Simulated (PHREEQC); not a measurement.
Part of a PHREEQC output (ion-association model, phreeqc.dat) (species under 1e-09 mol/kgw left out):

```
Initial solution 1.

-----------------------------Solution composition------------------------------

	Elements           Molality       Moles

	F                 8.770e-03   8.770e-03
	K                 7.700e-04   7.700e-04
	P                 2.700e-02   2.700e-02

----------------------------Description of solution----------------------------

                                       pH  =   1.978      Charge balance
                                       pe  =   4.000
    Specific Conductance (µS/cm,  20°C)  = 3717
                        Density (g/cm³)  =   0.99983
                               Volume (L)  =   1.00302
                        Activity of water  =   0.999
                 Ionic strength (mol/kgw)  =   1.237e-02
                       Mass of water (kg)  =   1.000e+00
                 Total alkalinity (eq/kg)  =  -3.500e-02
                       Temperature (°C)  =  20.00
                  Electrical balance (eq)  =  -6.922e-12
 Percent error, 100*(Cat-|An|)/(Cat+|An|)  =  -0.00
                               Iterations  =  10
                                  Total H  = 1.111014e+02
                                  Total O  = 5.561422e+01

----------------------------Distribution of species----------------------------

                                               Log       Log       Log    mole V
   Species          Molality    Activity  Molality  Activity     Gamma  cm³/mol

   H+              1.160e-02   1.052e-02    -1.936    -1.978    -0.042      0.00
   H2O             5.551e+01   9.992e-01     1.744    -0.000     0.000     18.05
F             8.770e-03
   HF              8.101e-03   8.124e-03    -2.091    -2.090     0.001     12.26
   F-              6.314e-04   5.629e-04    -3.200    -3.250    -0.050     -1.31
   HF2-            1.883e-05   1.683e-05    -4.725    -4.774    -0.049     21.88
K             7.700e-04
   K+              7.700e-04   6.867e-04    -3.114    -3.163    -0.050      8.90
P             2.700e-02
   H3PO4           1.528e-02   1.533e-02    -1.816    -1.815     0.001     47.12
   H2PO4-          1.172e-02   1.051e-02    -1.931    -1.978    -0.047     33.40
   HPO4-2          9.348e-08   6.032e-08    -7.029    -7.220    -0.190      7.14

------------------------------Saturation indices-------------------------------

  Phase               SI** log IAP   log K(293 K,   1 atm)

  H2(g)           -12.00    -15.08   -3.09  H2
  H2O(g)           -1.63     -0.00    1.63  H2O
  O2(g)           -61.00    -63.85   -2.85  O2

**For a gas, SI = log10(fugacity). Fugacity = pressure * phi / 1 atm.
  For ideal gases, phi = 1.
```

**Question.** What share of the F does its main species hold, and what mean charge does dissolved F carry?

**Answer.** HF holds 92 % of the F; over all its species the charge per F is -0.07.

No solid was allowed to form. Rows of some solids may be left out of the saturation table. The pe isn't typed and stays at its default of 4, so the indices of metals, sulfur and redox gases mean little.
